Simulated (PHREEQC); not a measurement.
## City or well water

Model water analysis in mg/L, 8 °C, pH 8.4, pe -1.9: Na 2.99; K 0.776; Ca 32.8; Mg 0.453; Cl 23.1; S(6) as SO4 38.2; Alkalinity as HCO3 21.2; Ba 2.75; Li 0.00329.

Na is adjusted to close the charge balance.
Valence states are taken as typed.

The numbers come from PHREEQC with the ion-association model, phreeqc.dat.

No solid was allowed to form.

### Question
Estimate the specific conductance.

### Answer
specific conductance 136 µS/cm.

### Question
In which forms is Ba present?

### Answer
Ba+2 89 %, BaSO4 10 % of the Ba.

The solution is supersaturated, for example in Barite, so a real one may precipitate; this is no full list. Away from 25 °C the constants follow the database's enthalpies or fits; those with neither stay at their 25 °C values.
